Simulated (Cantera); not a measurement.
An isothermal, constant-pressure homogeneous reactor starts with 1.34 % C₂H₆, 3.06 % O₂, 95.6 % N₂, at 1623 K and 10.0 bar.

Detailed kinetics in Cantera: GRI-Mech 3.0 (53 species, 325 reactions). The temperature is held fixed by assumption; the heat of reaction is taken as removed at once.

One state of this run: x C₂H₆ = 1.14e-7; x O₂ = 1.58e-5; x CO₂ = 0.00672; x C₂H₂ = 0.000201; x CH₂CO = 2.42e-7. x: mole fraction; the columns are a selection and need not sum to one.

Q: Which value of t (s) does it belong to?
A) 0.00922
B) 1.00
C) 0.0235
D) 0.00141

A: A, 0.00922
